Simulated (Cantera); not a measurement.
**Stirred combustor or abatement burner**

A perfectly stirred reactor is fed with 3.64 % C2H4, 20.2 % O2, 76.1 % N2, at 1730 Torr; it is adiabatic with a 425 K inlet, and is followed from long to short residence time, starting on the burning branch (τ in s: 0.021, 0.0074, 0.0027, 0.00096, 0.00034, 0.00012, 4.5e-05, 1.6e-05, 5.8e-06).

Model: GRI-Mech 3.0 (53 species, 325 reactions), integrated in Cantera. GRI-Mech 3.0 was tuned for natural gas; its chemistry of ethylene as a main component is partial and can be far from experiment.

| τ (s) | T (K) | x C2H4 | x O2 | x O | x CH2CO | x H2 | x CH2O |
|---|---|---|---|---|---|---|---|
| 0.021 | 1775 | 1.11e-5 | 0.0932 | 0.000225 | 7.02e-6 | 8.63e-5 | 8.15e-7 |
| 0.0074 | 1766 | 2.03e-5 | 0.0934 | 0.000429 | 1.38e-5 | 0.000166 | 1.75e-6 |
| 0.0027 | 1749 | 3.61e-5 | 0.0938 | 0.000779 | 2.58e-5 | 0.000307 | 3.70e-6 |
| 0.00096 | 1718 | 6.71e-5 | 0.0949 | 0.00136 | 4.78e-5 | 0.000556 | 8.11e-6 |
| 0.00034 | 1664 | 0.000138 | 0.0972 | 0.00210 | 8.92e-5 | 0.000959 | 1.88e-5 |
| 0.00012 | 1561 | 0.000392 | 0.103 | 0.00230 | 0.000196 | 0.00164 | 5.40e-5 |
| 4.5e-5 | 425 | 0.0364 | 0.202 | <1e-12 | <1e-12 | <1e-12 | <1e-12 |
| 1.6e-5 | 425 | 0.0364 | 0.202 | <1e-12 | <1e-12 | <1e-12 | <1e-12 |
| 5.8e-6 | 425 | 0.0364 | 0.202 | <1e-12 | <1e-12 | <1e-12 | <1e-12 |
x: mole fraction; the columns are a selection and need not sum to one.
